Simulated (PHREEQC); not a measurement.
LiOH is added in steps, without added water, to 1 kg of water holding 2 mol/kgw NaCl, 0.27 mol/kgw K2SO4 and 0.34 mol/kgw MgCl2, at 20 °C. No CO2 enters from the air. Solids allowed: Arcanite, Bischofite, Bloedite, Brucite, Carnallite, Epsomite, Glaserite, Halite, Hexahydrite, Kainite, Kieserite, Leonite, Mirabilite, Misenite, Schoenite, Sylvite, Thenardite, MgCl2_4H2O. Others were left out.

Base run: PHREEQC, Pitzer model, pitzer.dat. Each further column changes one thing. The table gives pH.

```
LiOH added (mol)   base  NaCl replaced by NaBr at the same molality  no solid may form
----------------  -----  ------------------------------------------  -----------------
0                  6.36                                        6.16               6.36
0.09               9.13                                        9.05              11.70
0.1575             9.16                                        9.07              12.05
0.2475             9.20                                        9.11              12.42
0.315              9.24                                        9.15              12.65
0.405              9.30                                        9.21              12.90
0.4725             9.36                                        9.27              13.05
0.5625             9.49                                        9.39              13.20
0.63               9.67                                        9.58              13.29
0.72              12.40                                       12.35              13.39
```

In brines, pH and single-ion activities rest on the MacInnes convention. In at least one series the solution becomes supersaturated in solids that the run did not let form, among them Brucite.
